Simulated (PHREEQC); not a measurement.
Consider water at 25 °C with 1.1 mmol/kgw PbCl2 and 2.1 mmol/kgw HF. Closed to the air; pH follows from the charge balance.

The numbers come from PHREEQC with the ion-association model, wateq4f.dat.

Task: Give the saturation index SI = log(IAP/K) of PbF2 (PbF2), Pb(OH)2 (Pb(OH)2), Matlockite (PbClF), Cotunnite (PbCl2), before anything precipitates. Which could form?

Result: PbF2 -1.80; Pb(OH)2 -5.16; Matlockite +0.55; Cotunnite -3.74. Supersaturated: Matlockite. (pH 3.05.)
